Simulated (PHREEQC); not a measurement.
Make-up at 25 °C: 0.0061 mol Na2S, 0.0015 mol HCl and 0.0024 mol NaAsO2 per kg of water. Closed to the air; pH follows from the charge balance.

All values are PHREEQC results (ion-association model, wateq4f.dat), not measurements.

This is a speciation only: nothing precipitates in the calculation.

Problem. Estimate the pH, ionic strength.

Solution. pH 11.63; ionic strength 0.0150 mol/kgw.

Problem. In which forms is As present?

Solution. H2AsO3- 86 %, AsS(OH)(HS)- 14 % of the As.

Complexes and solids missing from the database can't appear. The database's pK near 12.9 for HS-/S-2 is now thought far too low, so its S-2 is overstated. The polysulfide entries of wateq4f.dat were taken out for this run.
